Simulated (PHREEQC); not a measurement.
PHREEQC input (ion-association model, wateq4f.dat):

```
SOLUTION 1
  temp 20
  units mmol/kgw
  pH 7 charge
  Cs 12
  B 0.19
  C(4) 49
  Na 98
END
```

Output (species under 1e-12 mol/kgw left out):

```
Initial solution 1.

-----------------------------Solution composition------------------------------

	Elements           Molality       Moles

	B                 1.900e-04   1.900e-04
	C(4)              4.900e-02   4.900e-02
	Cs                1.200e-02   1.200e-02
	Na                9.800e-02   9.800e-02

----------------------------Description of solution----------------------------

                                       pH  =  12.123      Charge balance
                                       pe  =   4.000
                        Activity of water  =   0.997
                 Ionic strength (mol/kgw)  =   1.295e-01
                       Mass of water (kg)  =   1.000e+00
                 Total alkalinity (eq/kg)  =   1.100e-01
                       Total CO2 (mol/kg)  =   4.900e-02
                       Temperature (°C)  =  20.00
                  Electrical balance (eq)  =   6.417e-13
 Percent error, 100*(Cat-|An|)/(Cat+|An|)  =   0.00
                               Iterations  =   9
                                  Total H  = 1.110252e+02
                                  Total O  = 5.566589e+01

----------------------------Distribution of species----------------------------

                                               Log       Log       Log    mole V
   Species          Molality    Activity  Molality  Activity     Gamma  cm³/mol

   OH-             1.210e-02   8.995e-03    -1.917    -2.046    -0.129     (0)
   H2O             5.551e+01   9.973e-01     1.744    -0.001     0.000     18.05
B             1.900e-04
   H2BO3-          1.898e-04   1.373e-04    -3.722    -3.862    -0.141     (0)
   H3BO3           1.913e-07   1.971e-07    -6.718    -6.705     0.013     (0)
C(4)          4.900e-02
   CO3-2           3.409e-02   1.224e-02    -1.467    -1.912    -0.445     (0)
   NaCO3-          1.462e-02   1.131e-02    -1.835    -1.946    -0.111     (0)
   HCO3-           2.827e-04   2.189e-04    -3.549    -3.660    -0.111     (0)
   NaHCO3          7.662e-06   7.893e-06    -5.116    -5.103     0.013     (0)
   CO2             3.863e-10   3.980e-10    -9.413    -9.400     0.013     (0)
Cs            1.200e-02
   Cs+             1.200e-02   9.226e-03    -1.921    -2.035    -0.114     (0)
Na            9.800e-02
   Na+             8.338e-02   6.414e-02    -1.079    -1.193    -0.114     (0)
   NaCO3-          1.462e-02   1.131e-02    -1.835    -1.946    -0.111     (0)
   NaHCO3          7.662e-06   7.893e-06    -5.116    -5.103     0.013     (0)

------------------------------Saturation indices-------------------------------

  Phase               SI** log IAP   log K(293 K,   1 atm)

  CO2(g)           -7.99     -9.40   -1.41  CO2
  H2(g)           -32.25    -35.37   -3.13  H2
  H2O(g)           -1.64     -0.00    1.64  H2O
  Nahcolite        -4.26     -4.85   -0.59  NaHCO3
  Natron           -2.80     -4.31   -1.51  Na2CO3:10H2O
  O2(g)           -20.42    -23.27   -2.85  O2
  Thermonatrite    -4.46     -4.30    0.16  Na2CO3:H2O
  Trona            -8.58     -9.15   -0.57  NaHCO3:Na2CO3:2H2O

**For a gas, SI = log10(fugacity). Fugacity = pressure * phi / 1 atm.
  For ideal gases, phi = 1.
```

Precipitation was switched off in this run. Complexes and solids missing from the database can't appear. Rows of some solids may be left out of the saturation table. The pe isn't typed and stays at its default of 4, so the indices of metals, sulfur and redox gases mean little.
